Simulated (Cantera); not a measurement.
A Cantera script and its output.

```python
import numpy as np
import cantera as ct

gas = ct.Solution("gri30.yaml")
gas.TPX = 1775, 53000, {'CH4': 1, 'O2': 5.71, 'N2': 46.3}
reactor = ct.IdealGasConstPressureReactor(gas, energy="on", clone=False)
net = ct.ReactorNet([reactor])
net.rtol, net.atol = 1e-08, 1e-16
show = ['CH4', 'O2', 'CH2O', 'NO', 'H2O2', 'HCN']
times = np.geomspace(1e-06, 5, 12)

steps = ct.SolutionArray(gas, extra=["t"])
rows = []
print(f"{'t/s':>10s}{'T/K':>9s}{'P/Pa':>11s}" + "".join(f"{s:>11s}" for s in show))
for t in times:
    while net.time < t:
        t_next = net.step()
        steps.append(gas.state, t=t_next)
    rows.append([np.interp(t, steps.t, y) for y in (steps.T, steps.P, *steps(*show).X.T)])
    print(f"{t:10.3e}{rows[-1][0]:9.1f}{rows[-1][1]:11.4g}" + "".join(f"{x:11.3e}" for x in rows[-1][2:]))
rate = np.gradient(steps.T, steps.t)
print("integrator steps:", len(steps.t))
if steps.T.max() > steps.T[0] + 200:
    print(f"time of steepest temperature rise: {steps.t[rate.argmax()]:.4e} s")
gas.TPX = 1775, 53000, {'CH4': 1, 'O2': 5.71, 'N2': 46.3}
gas.equilibrate("HP")
print(f"equilibrium (HP): T = {gas.T:.1f} K  " + "  ".join(f"{s} {gas[s].X[0]:.3e}" for s in show))
```

It prints:

```
       t/s      T/K       P/Pa        CH4         O2       CH2O         NO       H2O2        HCN
 1.000e-06   1775.0    5.3e+04  1.886e-02  1.077e-01  9.042e-10  4.005e-15  7.656e-11  2.892e-17
 4.064e-06   1775.0    5.3e+04  1.886e-02  1.077e-01  2.142e-08  1.541e-13  7.284e-10  6.750e-16
 1.652e-05   1774.9    5.3e+04  1.885e-02  1.077e-01  5.607e-07  1.882e-12  3.942e-09  1.860e-14
 6.714e-05   1774.8    5.3e+04  1.877e-02  1.077e-01  1.338e-05  1.532e-11  1.684e-08  4.833e-13
 2.729e-04   1782.3    5.3e+04  1.607e-02  1.058e-01  6.189e-04  9.633e-10  3.919e-07  6.819e-10
 1.109e-03   2065.4    5.3e+04  1.815e-20  6.754e-02  5.367e-13  4.024e-05  4.022e-08  7.434e-14
 4.508e-03   2149.3    5.3e+04  6.824e-22  6.885e-02  5.246e-14  1.490e-04  2.162e-08  3.094e-14
 1.832e-02   2164.5    5.3e+04  2.012e-22  6.910e-02  1.695e-14  3.243e-04  2.137e-08  1.794e-14
 7.447e-02   2163.3    5.3e+04  2.028e-22  6.880e-02  1.666e-14  9.192e-04  2.126e-08  1.921e-14
 3.027e-01   2159.0    5.3e+04  1.908e-22  6.784e-02  1.597e-14  2.882e-03  2.087e-08  2.251e-14
 1.230e+00   2152.1    5.3e+04  1.725e-22  6.630e-02  1.491e-14  6.025e-03  2.026e-08  2.537e-14
 5.000e+00   2150.7    5.3e+04  1.690e-22  6.599e-02  1.470e-14  6.654e-03  2.014e-08  2.570e-14
integrator steps: 1654
time of steepest temperature rise: 3.4892e-04 s
equilibrium (HP): T = 2150.7 K  CH4 2.740e-22  O2 6.599e-02  CH2O 1.470e-14  NO 6.654e-03  H2O2 2.014e-08  HCN 2.570e-14
```

Detailed kinetics in Cantera: GRI-Mech 3.0 (53 species, 325 reactions).
